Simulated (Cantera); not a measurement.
Feed: 1 mol n-butane, 0.02 mol NH3, equilibrated at 950 K and 19.0 bar.

Cantera equilibrium calculation (NASA polynomials, part measured and part estimated; ideal gas, pure solids and liquids). Candidate condensed phases: C, C6H6, C7H8, C8H18; 92 gas species. Rates play no part.

Base state: CH4 0.573, H2 0.424, N2 0.00300, NH3 0.000237, C2H6 8.59e-5 (mole fractions); condensed: C(graphite).

Problem. What changes in the equilibrium state with this change: n-butane replaced by acetone?

Solution. 
```json
[
 {"species": "CH4", "before": "0.573", "after": "0.329"},
 {"species": "H2", "before": "0.424", "after": "0.321"},
 {"species": "H2O", "before": "0", "after": "0.244"},
 {"species": "CO2", "before": "0", "after": "0.0584"},
 {"species": "CO", "before": "0", "after": "0.0428"},
 {"species": "C2H6", "before": "8.59e-5", "after": "3.74e-5"},
 {"species": "NH3", "before": "0.000237", "after": "0.000179"},
 {"species": "N2", "before": "0.00300", "after": "0.00395"},
 {"species": "C(graphite), mol", "before": "2.16", "after": "1.93"}
]
```
The feed counts by its element totals alone. Further candidate phases: H2O.
